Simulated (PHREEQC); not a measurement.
Part of a PHREEQC output (ion-association model, wateq4f.dat) (species under 1e-09 mol/kgw left out):

```
Initial solution 1.

-----------------------------Solution composition------------------------------

	Elements           Molality       Moles

	Cl                2.700e-04   2.700e-04
	N(5)              1.400e-01   1.400e-01
	Na                2.050e-03   2.050e-03
	Pb                7.000e-02   7.000e-02
	S(6)              8.900e-04   8.900e-04

----------------------------Description of solution----------------------------

                                       pH  =   4.452      Charge balance
                                       pe  =   4.000
                        Activity of water  =   0.997
                 Ionic strength (mol/kgw)  =   1.624e-01
                       Mass of water (kg)  =   1.000e+00
                 Total alkalinity (eq/kg)  =  -1.564e-17
                       Temperature (°C)  =  25.00
                  Electrical balance (eq)  =  -5.269e-17
 Percent error, 100*(Cat-|An|)/(Cat+|An|)  =  -0.00
                               Iterations  =   8
                                  Total H  = 1.110125e+02
                                  Total O  = 5.592982e+01

----------------------------Distribution of species----------------------------

                                               Log       Log       Log    mole V
   Species          Molality    Activity  Molality  Activity     Gamma  cm³/mol

   H+              4.382e-05   3.531e-05    -4.358    -4.452    -0.094      0.00
   H2O             5.551e+01   9.968e-01     1.744    -0.001     0.000     18.07
Cl            2.700e-04
   Cl-             1.724e-04   1.255e-04    -3.764    -3.902    -0.138     (0)
   PbCl+           9.759e-05   7.375e-05    -4.011    -4.132    -0.122     (0)
   PbCl2           1.412e-08   1.466e-08    -7.850    -7.834     0.016     (0)
N(5)          1.400e-01
   NO3-            1.161e-01   8.273e-02    -0.935    -1.082    -0.147     (0)
   PbNO3+          2.391e-02   1.807e-02    -1.621    -1.743    -0.122     (0)
Na            2.050e-03
   Na+             2.049e-03   1.547e-03    -2.688    -2.811    -0.122     (0)
   NaSO4-          8.113e-07   6.156e-07    -6.091    -6.211    -0.120     (0)
Pb            7.000e-02
   Pb+2            4.528e-02   1.477e-02    -1.344    -1.831    -0.487     (0)
   PbNO3+          2.391e-02   1.807e-02    -1.621    -1.743    -0.122     (0)
   PbSO4           6.353e-04   6.595e-04    -3.197    -3.181     0.016     (0)
   PbCl+           9.759e-05   7.375e-05    -4.011    -4.132    -0.122     (0)
   Pb2OH+3         3.343e-05   2.687e-06    -4.476    -5.571    -1.095     (0)
   PbOH+           1.076e-05   8.129e-06    -4.968    -5.090    -0.122     (0)
   Pb(SO4)2-2      8.428e-07   2.749e-07    -6.074    -6.561    -0.487     (0)
   PbCl2           1.412e-08   1.466e-08    -7.850    -7.834     0.016     (0)
S(6)          8.900e-04
   PbSO4           6.353e-04   6.595e-04    -3.197    -3.181     0.016     (0)
   SO4-2           2.518e-04   7.942e-05    -3.599    -4.100    -0.501     (0)
   Pb(SO4)2-2      8.428e-07   2.749e-07    -6.074    -6.561    -0.487     (0)
   NaSO4-          8.113e-07   6.156e-07    -6.091    -6.211    -0.120     (0)
   HSO4-           3.668e-07   2.726e-07    -6.436    -6.564    -0.129     (0)

------------------------------Saturation indices-------------------------------

  Phase               SI** log IAP   log K(298 K,   1 atm)

  Anglesite         1.86     -5.93   -7.79  PbSO4
  Cotunnite        -4.86     -9.63   -4.77  PbCl2
  H2(g)           -16.90    -20.05   -3.15  H2
  H2O(g)           -1.51     -0.00    1.51  H2O
  Halite           -8.29     -6.71    1.58  NaCl
  Larnakite         1.42      1.14   -0.28  PbO:PbSO4
  Litharge         -5.65      7.07   12.72  PbO
  Massicot         -5.84      7.07   12.91  PbO
  Minium          -35.57     38.12   73.69  Pb3O4
  Mirabilite       -8.62     -9.74   -1.11  Na2SO4:10H2O
  O2(g)           -49.38    -52.27   -2.89  O2
  Pb(OH)2          -1.08      7.07    8.15  Pb(OH)2
  Pb2O(OH)2       -12.06     14.14   26.20  PbO:Pb(OH)2
  Pb2O3           -29.99     31.05   61.04  Pb2O3
  Pb3O2SO4         -2.19      8.21   10.40  PbSO4:2PbO
  Pb4(OH)6SO4      -5.82     15.28   21.10  Pb4(OH)6SO4
  Pb4O3SO4         -6.81     15.29   22.10  PbSO4:3PbO
  PbMetal         -14.10     -9.83    4.27  Pb
  PbO:0.3H2O       -5.91      7.07   12.98  PbO:0.33H2O
  Plattnerite     -25.33     23.97   49.30  PbO2
  Thenardite       -9.54     -9.72   -0.18  Na2SO4

**For a gas, SI = log10(fugacity). Fugacity = pressure * phi / 1 atm.
  For ideal gases, phi = 1.
```

Question: What share of the S does its main species hold, and what mean charge does dissolved S carry?

Answer: PbSO4 holds 71 % of the S; over all its species the charge per S is -0.57.

No solid was allowed to form. Saturation is exceeded, for instance for Anglesite, Larnakite; the values hold only as long as no solid forms. Complexes and solids missing from the database can't appear. Rows of some solids may be left out of the saturation table. The pe isn't typed and stays at its default of 4, so the indices of metals, sulfur and redox gases mean little.
